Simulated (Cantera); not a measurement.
# Adiabatic ignition

An adiabatic, constant-pressure homogeneous reactor starts with 11.2 % C2H4, 18.7 % O2, 70.1 % N2, equivalence ratio 1.8, at 1675 K and 150000 Pa.

Cantera simulation using GRI-Mech 3.0 (53 species, 325 reactions); the numbers are that mechanism's predictions, not measurements. GRI-Mech 3.0 was tuned for natural gas; its chemistry of ethylene as a main component is partial and can be far from experiment.

```
t (s)     T (K)   x C2H4      x O2     x CH4     x OH     x N2O
--------  -----  -------  --------  --------  -------  --------
1.00e-6    1675    0.112     0.187   2.46e-9  3.70e-8  1.35e-12
4.27e-6    1675    0.112     0.187   1.11e-6  4.06e-6  8.99e-11
1.82e-5    2980  2.18e-9  0.000719   3.05e-6  0.00832   1.91e-7
7.77e-5    2949   <1e-12  0.000739  2.94e-12  0.00896   1.29e-7
0.000331   2917   <1e-12  0.000851  1.83e-12  0.00943   1.24e-7
0.00141    2913   <1e-12  0.000824  1.84e-12  0.00928   1.39e-7
0.00603    2913   <1e-12  0.000823  1.84e-12  0.00928   1.40e-7
0.0257     2913   <1e-12  0.000823  1.84e-12  0.00928   1.40e-7
0.110      2913   <1e-12  0.000823  1.84e-12  0.00928   1.40e-7
0.469      2913   <1e-12  0.000823  1.84e-12  0.00928   1.40e-7
2.00       2913   <1e-12  0.000823  1.84e-12  0.00928   1.40e-7
```
x: mole fraction; the columns are a selection and need not sum to one.

The time of steepest temperature rise is 11.7 µs and the temperature at 2.00 s is 2913 K. The equilibrium temperature comes out as 2913 K. The x(C2H4) at 2.00 s comes out as <1e-12 (gas-phase equilibrium <1e-12). The x(O2) at 2.00 s is 0.000823 (gas-phase equilibrium 0.000823). The x(CH4) at 2.00 s is 1.84e-12 (gas-phase equilibrium 2.13e-12).
